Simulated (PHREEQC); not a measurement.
Predominance of Cu at 25 °C: total Cu 2e-05 mol/kgw, S(6) 0.0097, in an inert sodium salt; pH is set by adding NaOH or an inert acid, and the ionic strength runs from 0.047 to 0.47 mol/kgw over the map. No CO2 enters from the air. The second axis is log10 of total C(4) in mol/kgw; Cu is present as Cu(2), under 0.21 atm of O2. Solids allowed: Tenorite, Malachite, Brochantite, Antlerite, Chalcanthite. Others were left out.  Each point names the form that holds most of the Cu.

Computed with PHREEQC (ion-association model, wateq4f.dat).

Q: At log total C(4) = -1.33, how does the predominant form change with pH (grid from 1 to 9, step 0.5)?

A: Cu+2 at pH 1 to 5; CuHCO3+ at pH 5.5 to 6; CuCO3 (aq) at pH 6.5; Malachite (solid) at pH 7 to 8.5; Tenorite (solid) at pH 9.

Q: At log total C(4) = -3, how does the predominant form change with pH (grid from 1 to 9, step 0.5)?

A: Cu+2 at pH 1 to 6; Malachite (solid) at pH 6.5; Tenorite (solid) at pH 7 to 9.

Phases and species missing from the database can't appear, and slow reactions may keep a real system off this map.
